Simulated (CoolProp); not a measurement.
The fluid at 467.04 K and 19.4 MPa (stagnation) flows isentropically through a choked orifice. The same conditions are run with several fluids, on thermodynamics alone (safety and materials aside).

Values from CoolProp's reference Helmholtz-energy equation of state of each fluid (R410A: Lemmon 2003; 1-butene: Lemmon 2005; nitrogen: Span 2000). Blends and air are pseudo-pure fits.

```json
[
 {"fluid": "R410A", "throat to inlet pressure ratio": "0.561", "mass flux (kg/(m² s))": "68300", "throat temperature (K)": "430.2"},
 {"fluid": "1-butene", "throat to inlet pressure ratio": "0.378", "mass flux (kg/(m² s))": "83900", "throat temperature (K)": "444.4"},
 {"fluid": "nitrogen", "throat to inlet pressure ratio": "0.506", "mass flux (kg/(m² s))": "35600", "throat temperature (K)": "383.3"}
]
```
